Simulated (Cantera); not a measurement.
A freely propagating, adiabatic, planar premixed flame of C2H4 : O2 : N2 = 1 : 3 : 11.7 (molar parts), equivalence ratio 1.0, unburnt at 448 K and 82.5 Torr; mixture-averaged transport, grid criteria slope 0.08 and curve 0.16, no radiation.

Detailed kinetics in Cantera: GRI-Mech 3.0 (53 species, 325 reactions). GRI-Mech 3.0 was tuned for natural gas; its chemistry of ethylene as a main component is partial and can be far from experiment. Burning velocities carry a grid error of a few per cent, more on coarse grids.

x: mole fraction of selected species; z is measured from the peak of heat release.

| z (mm) | T (K) | u (m/s) | x C2H4 | x O2 | x HO2 | x H2 | x NO | x CH3 |
|---|---|---|---|---|---|---|---|---|
| -6.20 | 448 | 1.84 | 0.0637 | 0.191 | 1.87e-8 | 0.000144 | <1e-8 | <1e-8 |
| -4.13 | 448 | 1.84 | 0.0637 | 0.191 | 4.07e-7 | 0.000659 | <1e-8 | 2.99e-8 |
| -3.10 | 449 | 1.84 | 0.0636 | 0.191 | 2.96e-6 | 0.00159 | <1e-8 | 1.89e-7 |
| -2.07 | 458 | 1.88 | 0.0633 | 0.190 | 3.73e-5 | 0.00444 | <1e-8 | 2.45e-6 |
| -1.03 | 712 | 2.98 | 0.0545 | 0.170 | 0.000319 | 0.0128 | 1.98e-7 | 0.000330 |
| -0.517 | 1140 | 4.87 | 0.0342 | 0.132 | 0.000520 | 0.0185 | 9.13e-7 | 0.000907 |
| 0 | 1556 | 6.76 | 0.0105 | 0.0883 | 0.000259 | 0.0212 | 2.85e-6 | 0.001000 |
| 0.517 | 1778 | 7.79 | 0.00118 | 0.0585 | 4.45e-5 | 0.0185 | 6.17e-6 | 0.000304 |
| 1.03 | 1837 | 8.06 | 5.48e-5 | 0.0443 | 4.57e-6 | 0.0148 | 9.08e-6 | 3.01e-5 |
| 2.07 | 1862 | 8.13 | ___ | ___ | ___ | 0.0133 | ___ | ___ |
| 4.13 | 1884 | 8.19 | <1e-8 | 0.0303 | 9.40e-7 | 0.0143 | 1.35e-5 | <1e-8 |
| 8.27 | 1906 | 8.27 | <1e-8 | 0.0286 | 8.68e-7 | 0.0147 | ___ | <1e-8 |
| 16.5 | 1939 | 8.39 | <1e-8 | 0.0277 | 8.09e-7 | 0.0143 | 2.29e-5 | <1e-8 |

Some entries are withheld; supply them.


- 2.07, x C2H4: 7.63e-8
- 2.07, x O2: 0.0348
- 2.07, x HO2: 1.10e-6
- 2.07, x NO: 1.16e-5
- 2.07, x CH3: 1.54e-7
- 8.27, x NO: 1.66e-5
